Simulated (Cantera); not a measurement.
Cantera run, input and output.

```python
import numpy as np
import cantera as ct

gas = ct.Solution("gri30.yaml")
gas.TPX = 1550, 800000, {'C2H4': 1, 'O2': 1.76, 'N2': 9.88}
reactor = ct.IdealGasConstPressureReactor(gas, energy="on", clone=False)
net = ct.ReactorNet([reactor])
net.rtol, net.atol = 1e-08, 1e-16
show = ['C2H4', 'O2', 'N2O', 'OH', 'C2H', 'NO2', 'HCO']
times = np.geomspace(1e-06, 2, 10)

steps = ct.SolutionArray(gas, extra=["t"])
rows = []
print(f"{'t/s':>10s}{'T/K':>9s}{'P/Pa':>11s}" + "".join(f"{s:>11s}" for s in show))
for t in times:
    while net.time < t:
        t_next = net.step()
        steps.append(gas.state, t=t_next)
    rows.append([np.interp(t, steps.t, y) for y in (steps.T, steps.P, *steps(*show).X.T)])
    print(f"{t:10.3e}{rows[-1][0]:9.1f}{rows[-1][1]:11.4g}" + "".join(f"{x:11.3e}" for x in rows[-1][2:]))
rate = np.gradient(steps.T, steps.t)
print("integrator steps:", len(steps.t))
if steps.T.max() > steps.T[0] + 200:
    print(f"time of steepest temperature rise: {steps.t[rate.argmax()]:.4e} s")
gas.TPX = 1550, 800000, {'C2H4': 1, 'O2': 1.76, 'N2': 9.88}
gas.equilibrate("HP")
print(f"equilibrium (HP): T = {gas.T:.1f} K  " + "  ".join(f"{s} {gas[s].X[0]:.3e}" for s in show))
```

It prints:

```
       t/s      T/K       P/Pa       C2H4         O2        N2O         OH        C2H        NO2        HCO
 1.000e-06   1550.0      8e+05  7.911e-02  1.392e-01  1.364e-12  2.201e-08  5.830e-14  1.044e-20  8.854e-09
 5.013e-06   1957.9      8e+05  2.314e-02  7.659e-02  8.119e-08  1.312e-03  1.697e-05  2.904e-09  2.106e-04
 2.513e-05   2717.9      8e+05  1.288e-17  1.432e-04  8.138e-08  2.847e-03  1.269e-15  1.593e-08  7.259e-07
 1.260e-04   2738.2      8e+05  2.010e-17  7.335e-05  8.059e-08  2.101e-03  1.423e-15  1.571e-08  5.497e-07
 6.316e-04   2737.4      8e+05  2.057e-17  7.231e-05  8.641e-08  2.086e-03  1.440e-15  2.037e-08  5.485e-07
 3.166e-03   2737.0      8e+05  2.071e-17  7.202e-05  8.879e-08  2.082e-03  1.445e-15  2.199e-08  5.484e-07
 1.587e-02   2737.0      8e+05  2.071e-17  7.202e-05  8.879e-08  2.082e-03  1.445e-15  2.199e-08  5.484e-07
 7.958e-02   2737.0      8e+05  2.071e-17  7.202e-05  8.879e-08  2.082e-03  1.445e-15  2.199e-08  5.484e-07
 3.989e-01   2737.0      8e+05  2.071e-17  7.202e-05  8.879e-08  2.082e-03  1.445e-15  2.199e-08  5.484e-07
 2.000e+00   2737.0      8e+05  2.071e-17  7.202e-05  8.879e-08  2.082e-03  1.445e-15  2.199e-08  5.484e-07
integrator steps: 1528
time of steepest temperature rise: 5.6549e-06 s
equilibrium (HP): T = 2737.0 K  C2H4 2.229e-17  O2 7.202e-05  N2O 8.879e-08  OH 2.082e-03  C2H 1.555e-15  NO2 2.199e-08  HCO 5.484e-07
```

Detailed kinetics in Cantera: GRI-Mech 3.0 (53 species, 325 reactions). GRI-Mech 3.0 was tuned for natural gas; its chemistry of ethylene as a main component is partial and can be far from experiment.
